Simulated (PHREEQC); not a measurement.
Part of a PHREEQC output (ion-association model, wateq4f.dat) (species under 1e-09 mol/kgw left out):

```
Initial solution 1.

-----------------------------Solution composition------------------------------

	Elements           Molality       Moles

	Cl                1.800e-01   1.800e-01
	F                 2.159e-01   2.159e-01
	N(-3)             3.000e-02   3.000e-02
	Si                1.500e-02   1.500e-02
	Tma               1.200e-01   1.200e-01

----------------------------Description of solution----------------------------

                                       pH  =   1.304      Charge balance
                                       pe  =   4.000
                        Activity of water  =   0.991
                 Ionic strength (mol/kgw)  =   2.274e-01
                       Mass of water (kg)  =   1.000e+00
                 Total alkalinity (eq/kg)  =  -2.459e-01
                       Temperature (°C)  =  10.00
                  Electrical balance (eq)  =  -6.939e-17
 Percent error, 100*(Cat-|An|)/(Cat+|An|)  =  -0.00
                               Iterations  =  11
                                  Total H  = 1.113183e+02
                                  Total O  = 5.550622e+01

----------------------------Distribution of species----------------------------

                                               Log       Log       Log    mole V
   Species          Molality    Activity  Molality  Activity     Gamma  cm³/mol

   H+              6.241e-02   4.969e-02    -1.205    -1.304    -0.099      0.00
   H2O             5.551e+01   9.914e-01     1.744    -0.004     0.000     18.02
Cl            1.800e-01
   Cl-             1.800e-01   1.273e-01    -0.745    -0.895    -0.150     (0)
F             2.159e-01
   HF              7.328e-02   7.722e-02    -1.135    -1.112     0.023     (0)
   H2F2            2.486e-02   2.620e-02    -1.604    -1.582     0.023     (0)
   SiF6-2          1.500e-02   4.384e-03    -1.824    -2.358    -0.534     (0)
   F-              1.917e-03   1.345e-03    -2.717    -2.871    -0.154     (0)
   HF2-            4.909e-04   3.446e-04    -3.309    -3.463    -0.154     (0)
N(-3)         3.000e-02
   NH4+            3.000e-02   2.240e-02    -1.523    -1.650    -0.127     (0)
Si            1.500e-02
   SiF6-2          1.500e-02   4.384e-03    -1.824    -2.358    -0.534     (0)
Tma           1.200e-01
   Tma+            1.200e-01   8.567e-02    -0.921    -1.067    -0.146     (0)

------------------------------Saturation indices-------------------------------

  Phase               SI** log IAP   log K(283 K,   1 atm)

  Chalcedony       -7.00    -10.74   -3.73  SiO2
  Cristobalite     -6.93    -10.74   -3.80  SiO2
  H2(g)           -10.61    -13.69   -3.08  H2
  H2O(g)           -1.92     -0.00    1.92  H2O
  NH3(g)          -12.16    -10.08    2.09  NH3
  O2(g)           -67.34    -70.11   -2.77  O2
  Quartz           -6.52    -10.74   -4.21  SiO2
  Silicagel        -7.54    -10.74   -3.19  SiO2
  SiO2(a)          -7.89    -10.74   -2.84  SiO2

**For a gas, SI = log10(fugacity). Fugacity = pressure * phi / 1 atm.
  For ideal gases, phi = 1.
```

Problem. What share of the F does its main species hold, and what mean charge does dissolved F carry?

Solution. SiF6-2 holds 42 % of the F; over all its species the charge per F is -0.15.

This is a speciation only: nothing precipitates in the calculation. Species that the database lacks are ignored. (CH3)4N+ isn't in the database: it is added as a free cation with an ion size of 4 Å. wateq4f.dat counts part of the HF as a dimer, H2F2, which phreeqc.dat doesn't know; its constant is uncertain. At this temperature some constants are extrapolated from 25 °C, and those without enthalpy data are left unchanged. SiF6-2 is the database's only silicon fluoride. Rows of some solids may be left out of the saturation table. The pe isn't typed and stays at its default of 4, so the indices of metals, sulfur and redox gases mean little. Solids whose constants lack an enthalpy keep their 25 °C log K in the table.
